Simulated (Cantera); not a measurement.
A perfectly stirred reactor is fed with CH4 : CO2 = 1 : 2.6 (molar parts), at 0.400 bar; it is held at 2050 K, and followed from long to short residence time.

Cantera simulation using GRI-Mech 3.0 (53 species, 325 reactions); the numbers are that mechanism's predictions, not measurements.

x: mole fraction; the columns are a selection and need not sum to one.

```json
[
 {"τ (s)": "4.6", "x CH4": "7.28e-5", "x CO2": "0.110", "x H2O": "0.176", "x CH2CO": "8.18e-8", "x H2O2": "1.16e-10", "x HO2": "1.47e-10", "x CO": "0.533"},
 {"τ (s)": "1.3", "x CH4": "0.000299", "x CO2": "0.110", "x H2O": "0.176", "x CH2CO": "3.60e-7", "x H2O2": "9.91e-11", "x HO2": "1.29e-10", "x CO": "0.533"},
 {"τ (s)": "0.39", "x CH4": "0.000979", "x CO2": "0.111", "x H2O": "0.176", "x CH2CO": "1.60e-6", "x H2O2": "9.38e-11", "x HO2": "1.23e-10", "x CO": "0.531"},
 {"τ (s)": "0.11", "x CH4": "?", "x CO2": "0.118", "x H2O": "0.179", "x CH2CO": "?", "x H2O2": "9.53e-11", "x HO2": "1.26e-10", "x CO": "0.524"},
 {"τ (s)": "0.032", "x CH4": "0.00659", "x CO2": "0.140", "x H2O": "0.187", "x CH2CO": "3.42e-5", "x H2O2": "1.07e-10", "x HO2": "1.46e-10", "x CO": "0.496"},
 {"τ (s)": "0.0094", "x CH4": "0.0137", "x CO2": "0.198", "x H2O": "0.200", "x CH2CO": "9.81e-5", "x H2O2": "1.27e-10", "x HO2": "1.97e-10", "x CO": "0.423"},
 {"τ (s)": "0.0027", "x CH4": "?", "x CO2": "?", "x H2O": "0.185", "x CH2CO": "?", "x H2O2": "1.10e-10", "x HO2": "2.40e-10", "x CO": "?"}
]
```

Complete the blanks.


- 0.11, x CH4: 0.00283
- 0.11, x CH2CO: 8.15e-6
- 0.0027, x CH4: 0.0308
- 0.0027, x CO2: 0.310
- 0.0027, x CH2CO: 0.000157
- 0.0027, x CO: 0.298
